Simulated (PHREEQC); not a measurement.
PHREEQC input (ion-association model, phreeqc.dat):

```
SOLUTION 1
  temp 66
  units mmol/kgw
  pH 7 charge
  Cl 13.62
  K 13
  Mn(2) 0.23
  Li 0.16
  C(4) 1 CO2(g) -3.4
END
```

Output (species under 1e-12 mol/kgw left out):

```
Initial solution 1.

-----------------------------Solution composition------------------------------

	Elements           Molality       Moles

	C(4)              7.871e-06   7.871e-06  Equilibrium with CO2(g)
	Cl                1.362e-02   1.362e-02
	K                 1.300e-02   1.300e-02
	Li                1.600e-04   1.600e-04
	Mn(2)             2.300e-04   2.300e-04

----------------------------Description of solution----------------------------

                                       pH  =   5.742      Charge balance
                                       pe  =   4.000
    Specific Conductance (µS/cm,  66°C)  = 3862
                        Density (g/cm³)  =   0.98063
                               Volume (L)  =   1.02078
                        Activity of water  =   1.000
                 Ionic strength (mol/kgw)  =   1.384e-02
                       Mass of water (kg)  =   1.000e+00
                 Total alkalinity (eq/kg)  =  -1.230e-16
                       Total CO2 (mol/kg)  =   7.871e-06
                       Temperature (°C)  =  66.00
                  Electrical balance (eq)  =   5.228e-17
 Percent error, 100*(Cat-|An|)/(Cat+|An|)  =   0.00
                               Iterations  =   9
                                  Total H  = 1.110124e+02
                                  Total O  = 5.550623e+01

----------------------------Distribution of species----------------------------

                                               Log       Log       Log    mole V
   Species          Molality    Activity  Molality  Activity     Gamma  cm³/mol

   H+              2.024e-06   1.812e-06    -5.694    -5.742    -0.048      0.00
   OH-             8.321e-08   7.295e-08    -7.080    -7.137    -0.057     -3.98
   H2O             5.551e+01   9.995e-01     1.744    -0.000     0.000     18.38
C(4)          7.871e-06
   CO2             5.972e-06   5.991e-06    -5.224    -5.222     0.001     36.53
   HCO3-           1.875e-06   1.657e-06    -5.727    -5.781    -0.054     25.89
   MnHCO3+         2.293e-08   2.023e-08    -7.640    -7.694    -0.054     (0)
   MnCO3           7.305e-10   7.329e-10    -9.136    -9.135     0.001     (0)
   CO3-2           1.104e-10   6.736e-11    -9.957   -10.172    -0.215     -6.44
   (CO2)2          1.919e-12   1.925e-12   -11.717   -11.716     0.001     73.06
Cl            1.362e-02
   Cl-             1.361e-02   1.195e-02    -1.866    -1.923    -0.057     18.01
   MnCl+           7.555e-06   6.666e-06    -5.122    -5.176    -0.054      1.23
   MnCl2           3.465e-08   3.476e-08    -7.460    -7.459     0.001     54.21
   MnCl3-          1.296e-10   1.144e-10    -9.887    -9.942    -0.054     41.26
K             1.300e-02
   K+              1.300e-02   1.140e-02    -1.886    -1.943    -0.057      9.90
Li            1.600e-04
   Li+             1.600e-04   1.417e-04    -3.796    -3.848    -0.053     -2.21
Mn(2)         2.300e-04
   Mn+2            2.223e-04   1.370e-04    -3.653    -3.863    -0.210    -20.00
   MnCl+           7.555e-06   6.666e-06    -5.122    -5.176    -0.054      1.23
   MnOH+           4.154e-08   3.665e-08    -7.382    -7.436    -0.054     (0)
   MnCl2           3.465e-08   3.476e-08    -7.460    -7.459     0.001     54.21
   MnHCO3+         2.293e-08   2.023e-08    -7.640    -7.694    -0.054     (0)
   MnCO3           7.305e-10   7.329e-10    -9.136    -9.135     0.001     (0)
   MnCl3-          1.296e-10   1.144e-10    -9.887    -9.942    -0.054     41.26

------------------------------Saturation indices-------------------------------

  Phase               SI** log IAP   log K(339 K,   1 atm)

  CO2(g)           -3.40     -5.22   -1.82  CO2	 Pressure   0.0 atm, phi 1.000
  H2(g)           -19.65    -22.79   -3.14  H2
  H2O(g)           -0.59     -0.00    0.59  H2O
  Hausmannite      -9.77     42.34   52.11  Mn3O4
  Manganite        -7.98     17.36   25.34  MnOOH
  O2(g)           -32.09    -35.17   -3.08  O2
  Pyrochroite      -7.58      7.62   15.20  Mn(OH)2
  Pyrolusite       -8.51     27.10   35.61  MnO2:H2O
  Rhodochrosite    -2.78    -14.03  -11.26  MnCO3
  Sylvite          -4.95     -3.87    1.08  KCl

**For a gas, SI = log10(fugacity). Fugacity = pressure * phi / 1 atm.
  For ideal gases, phi = 1.
```

Precipitation was switched off in this run. Species that the database lacks are ignored. Away from 25 °C the constants follow the database's enthalpies or fits; those with neither stay at their 25 °C values. Rows of some solids may be left out of the saturation table. The pe isn't typed and stays at its default of 4, so the indices of metals, sulfur and redox gases mean little. Solids whose constants lack an enthalpy keep their 25 °C log K in the table.
